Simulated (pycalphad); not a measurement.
All values are pycalphad results on the COST 507 light-alloy database (1999) (1 atm), not direct measurements. These are 1990s assessments: newer ones move some temperatures and phases. The system is extrapolated from its subsystems; higher-order compounds may be missing. Phase fractions are per mole of atoms.

Q: Give the equilibrium state of Al-1.05Si-0.24Zr (at.%) at 875 K.

A: fcc, fraction 0.994, with 0.67 Si, 0.01 Zr at.%; SI2ZR, fraction 0.004, with 66.7 Si, 33.3 Zr at.%; SIZR, fraction 0.002, with 50.0 Si, 50.0 Zr at.%.

Q: Give the equilibrium state of Al-1.05Si-0.24Zr (at.%) at 725 K.

A: fcc, fraction 0.992, with 0.47 Si, <0.01 Zr at.%; SI2ZR, fraction 0.007, with 66.7 Si, 33.3 Zr at.%; diamond (Si), fraction 0.001, with >99.99 Si, no Zr at.%.

Database names, with the compositions (at.%) that they take in these runs: SI2ZR: Si 67 Zr 33; SIZR: Si 50 Zr 50. An entry "none" or "no" means that the model of the phase leaves that element out.
